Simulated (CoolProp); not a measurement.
CHF3 (R23) at 298.15 K and 0.533 MPa is throttled through a valve to 0.259 MPa with no heat exchange. Each further row changes one setting.

Computed with CoolProp (reference Helmholtz-energy equation of state, Penoncello 2003).

| case | temperature change (K) | final density (kg/m³) |
|---|---|---|
| as stated | -3.6 | 7.56 |
| outlet pressure 0.0777 MPa | -6.0 | 2.25 |
| outlet pressure 0.337 MPa | -2.5 | 9.86 |
